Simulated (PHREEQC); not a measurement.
PHREEQC input (ion-association model, wateq4f.dat):

```
SOLUTION 1
  temp 25
  units mol/kgw
  pH 7 charge
  S(6) 0.1
  Cu(2) 0.1
  As(5) 8.9e-05
  F 0.00032
  Na 0.00032
END
```

Output:

```
Initial solution 1.

-----------------------------Solution composition------------------------------

	Elements           Molality       Moles

	As(5)             8.900e-05   8.900e-05
	Cu(2)             1.000e-01   1.000e-01
	F                 3.200e-04   3.200e-04
	Na                3.200e-04   3.200e-04
	S(6)              1.000e-01   1.000e-01

----------------------------Description of solution----------------------------

                                       pH  =   4.390      Charge balance
                                       pe  =   4.000
                        Activity of water  =   0.997
                 Ionic strength (mol/kgw)  =   2.065e-01
                       Mass of water (kg)  =   1.000e+00
                 Total alkalinity (eq/kg)  =  -8.900e-05
                       Temperature (°C)  =  25.00
                  Electrical balance (eq)  =  -1.649e-11
 Percent error, 100*(Cat-|An|)/(Cat+|An|)  =  -0.00
                               Iterations  =  11
                                  Total H  = 1.110128e+02
                                  Total O  = 5.590663e+01

----------------------------Distribution of species----------------------------

                                               Log       Log       Log    mole V
   Species          Molality    Activity  Molality  Activity     Gamma  cm³/mol

   H+              5.120e-05   4.078e-05    -4.291    -4.390    -0.099      0.00
   OH-             3.477e-10   2.449e-10    -9.459    -9.611    -0.152     (0)
   H2O             5.551e+01   9.974e-01     1.744    -0.001     0.000     18.07
As(5)         8.900e-05
   H2AsO4-         8.813e-05   6.567e-05    -4.055    -4.183    -0.128     (0)
   H3AsO4          5.095e-07   5.343e-07    -6.293    -6.272     0.021     (0)
   HAsO4-2         3.614e-07   1.114e-07    -6.442    -6.953    -0.511     (0)
   AsO4-3          8.636e-14   6.117e-15   -13.064   -14.213    -1.150     (0)
Cu(2)         1.000e-01
   Cu+2            5.149e-02   1.670e-02    -1.288    -1.777    -0.489     (0)
   CuSO4           4.839e-02   5.075e-02    -1.315    -1.295     0.021     (0)
   CuF+            6.918e-05   5.155e-05    -4.160    -4.288    -0.128     (0)
   Cu2(OH)2+2      2.368e-05   7.300e-06    -4.626    -5.137    -0.511     (0)
   CuOH+           5.705e-06   4.084e-06    -5.244    -5.389    -0.145     (0)
   Cu(OH)2         1.990e-07   2.087e-07    -6.701    -6.680     0.021     (0)
   Cu(OH)3-        4.129e-16   3.077e-16   -15.384   -15.512    -0.128     (0)
   Cu(OH)4-2       4.870e-24   1.502e-24   -23.312   -23.823    -0.511     (0)
F             3.200e-04
   F-              2.409e-04   1.697e-04    -3.618    -3.770    -0.152     (0)
   CuF+            6.918e-05   5.155e-05    -4.160    -4.288    -0.128     (0)
   HF              9.894e-06   1.038e-05    -5.005    -4.984     0.021     (0)
   NaF             2.057e-08   2.157e-08    -7.687    -7.666     0.021     (0)
   HF2-            9.589e-09   6.754e-09    -8.018    -8.170    -0.152     (0)
   H2F2            2.675e-10   2.805e-10    -9.573    -9.552     0.021     (0)
H(0)          2.245e-20
   H2              1.122e-20   1.177e-20   -19.950   -19.929     0.021     (0)
Na            3.200e-04
   Na+             2.978e-04   2.210e-04    -3.526    -3.656    -0.130     (0)
   NaSO4-          2.215e-05   1.649e-05    -4.655    -4.783    -0.128     (0)
   NaF             2.057e-08   2.157e-08    -7.687    -7.666     0.021     (0)
O(0)          0.000e+00
   O2              0.000e+00   0.000e+00   -52.544   -52.524     0.021     (0)
S(6)          1.000e-01
   SO4-2           5.150e-02   1.489e-02    -1.288    -1.827    -0.539     (0)
   CuSO4           4.839e-02   5.075e-02    -1.315    -1.295     0.021     (0)
   HSO4-           8.120e-05   5.901e-05    -4.090    -4.229    -0.139     (0)
   NaSO4-          2.215e-05   1.649e-05    -4.655    -4.783    -0.128     (0)

------------------------------Saturation indices-------------------------------

  Phase               SI** log IAP   log K(298 K,   1 atm)

  Antlerite         2.10     10.39    8.29  Cu3(OH)4SO4
  As2O5(cr)       -20.77    -12.54    8.23  As2O5
  Brochantite       2.05     17.39   15.34  Cu4(OH)6SO4
  Chalcanthite     -0.97     -3.61   -2.64  CuSO4:5H2O
  Cu(OH)2          -1.64      7.00    8.64  Cu(OH)2
  Cu3(AsO4)2:6w     1.36    -33.77  -35.12  Cu3(AsO4)2:6H2O
  CuF2             -8.70     -9.32   -0.62  CuF2
  CuF2:2H2O        -4.77     -9.32   -4.55  CuF2:2H2O
  CuOCuSO4         -8.13      3.40   11.53  CuO:CuSO4
  CuSO4            -6.61     -3.60    3.01  CuSO4
  H2(g)           -16.78    -19.93   -3.15  H2
  H2O(g)           -1.51     -0.00    1.51  H2O
  Langite           0.60     17.39   16.79  Cu4(OH)6SO4:H2O
  Mirabilite       -8.04     -9.15   -1.11  Na2SO4:10H2O
  O2(g)           -49.63    -52.52   -2.89  O2
  Tenorite         -0.62      7.00    7.62  CuO
  Thenardite       -8.96     -9.14   -0.18  Na2SO4

**For a gas, SI = log10(fugacity). Fugacity = pressure * phi / 1 atm.
  For ideal gases, phi = 1.
```

No solid was allowed to form. Saturation is exceeded, for instance for Antlerite, Brochantite; the values hold only as long as no solid forms. Species that the database lacks are ignored. The database has no arsenate complexes of Cu. Rows of some solids may be left out of the saturation table. The pe isn't typed and stays at its default of 4, so the indices of metals, sulfur and redox gases mean little.
